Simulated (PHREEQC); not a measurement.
PHREEQC input (ion-association model, phreeqc.dat):

```
SOLUTION_MASTER_SPECIES
  Tma  Tma+  0  Tma  74.145  # tetramethylammonium, taken as a free cation
SOLUTION_SPECIES
  Tma+ = Tma+
    -log_k 0
    -gamma 4.0 0
SOLUTION 1
  temp 90
  units mol/kgw
  pH 7 charge
  F 0.1501
  Tma 0.0001
  Si 1.6e-06
  Cl 0.74
END
```

Output (species under 1e-08 mol/kgw left out):

```
Initial solution 1.

-----------------------------Solution composition------------------------------

	Elements           Molality       Moles

	Cl                7.400e-01   7.400e-01
	F                 1.501e-01   1.501e-01
	Si                1.600e-06   1.600e-06
	Tma               1.000e-04   1.000e-04

----------------------------Description of solution----------------------------

                                       pH  =   0.269      Charge balance
                                       pe  =   4.000
    Specific Conductance (µS/cm,  90°C)  = 566490
                        Density (g/cm³)  =   0.97955
                               Volume (L)  =   1.05150
                        Activity of water  =   0.972
                 Ionic strength (mol/kgw)  =   7.402e-01
                       Mass of water (kg)  =   1.000e+00
                 Total alkalinity (eq/kg)  =  -8.900e-01
                       Temperature (°C)  =  90.00
                  Electrical balance (eq)  =  -4.767e-16
 Percent error, 100*(Cat-|An|)/(Cat+|An|)  =  -0.00
                               Iterations  =  14
                                  Total H  = 1.119024e+02
                                  Total O  = 5.550622e+01

----------------------------Distribution of species----------------------------

                                               Log       Log       Log    mole V
   Species          Molality    Activity  Molality  Activity     Gamma  cm³/mol

   H+              7.401e-01   5.380e-01    -0.131    -0.269    -0.139      0.00
   H2O             5.551e+01   9.723e-01     1.744    -0.012     0.000     18.66
Cl            7.400e-01
   Cl-             7.400e-01   4.342e-01    -0.131    -0.362    -0.232     18.18
F             1.501e-01
   HF              1.499e-01   1.777e-01    -0.824    -0.750     0.074     14.03
   F-              1.065e-04   6.006e-05    -3.973    -4.221    -0.249     -1.81
   HF2-            6.103e-05   4.414e-05    -4.214    -4.355    -0.141     23.43
   SiF6-2          1.596e-06   2.430e-07    -5.797    -6.614    -0.817     47.09
Si            1.600e-06
   SiF6-2          1.596e-06   2.430e-07    -5.797    -6.614    -0.817     47.09
Tma           1.000e-04
   Tma+            1.000e-04   5.863e-05    -4.000    -4.232    -0.232     (0)

------------------------------Saturation indices-------------------------------

  Phase               SI** log IAP   log K(363 K,   1 atm)

  Chalcedony       -5.35     -8.28   -2.93  SiO2
  H2(g)            -8.80    -11.92   -3.12  H2
  H2O(g)           -0.18     -0.01    0.16  H2O
  O2(g)           -48.23    -51.34   -3.11  O2
  Quartz           -5.09     -8.28   -3.19  SiO2
  SiO2(a)          -6.01     -8.28   -2.27  SiO2

**For a gas, SI = log10(fugacity). Fugacity = pressure * phi / 1 atm.
  For ideal gases, phi = 1.
```

No solid was allowed to form. The ionic strength is past about 0.7 mol/kgw, beyond the range of this activity model, so the values are rough. Complexes and solids missing from the database can't appear. (CH3)4N+ isn't in the database: it is added as a free cation with an ion size of 4 Å. At this temperature some constants are extrapolated from 25 °C, and those without enthalpy data are left unchanged. SiF6-2 is the database's only silicon fluoride. Rows of some solids may be left out of the saturation table. The pe isn't typed and stays at its default of 4, so the indices of metals, sulfur and redox gases mean little. Solids whose constants lack an enthalpy keep their 25 °C log K in the table.
